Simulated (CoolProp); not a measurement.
The fluid at 492.04 K and 0.113 MPa expands adiabatically to 0.0317 MPa with isentropic efficiency 0.7. The same conditions are run with several fluids, on thermodynamics alone (safety and materials aside).

Computed with CoolProp (reference Helmholtz-energy equation of state of each fluid (octamethylcyclotetrasiloxane (D4): Thol 2015; isobutene: Lemmon 2005; R404A: Lemmon 2003; 1-butene: Lemmon 2005; n-octane: Beckmüller 2019)). Blends and air are pseudo-pure fits.

```
fluid                              work (kJ/kg)  final temperature (K)  final density (kg/m³)
---------------------------------  ------------  ---------------------  ---------------------
octamethylcyclotetrasiloxane (D4)           ___                  484.2                   2.38
isobutene                                   ___                  464.2                  0.462
R404A                                      35.5                    ___                  0.809
1-butene                                   61.9                    ___                  0.462
n-octane                                   30.7                    ___                    ___
```

### Question
What belongs in the gaps?

### Answer

- octamethylcyclotetrasiloxane (D4), work (kJ/kg): 11.7
- isobutene, work (kJ/kg): 62.0
- R404A, final temperature (K): 460.7
- 1-butene, final temperature (K): 463.7
- n-octane, final temperature (K): 478.5
- n-octane, final density (kg/m³): 0.918
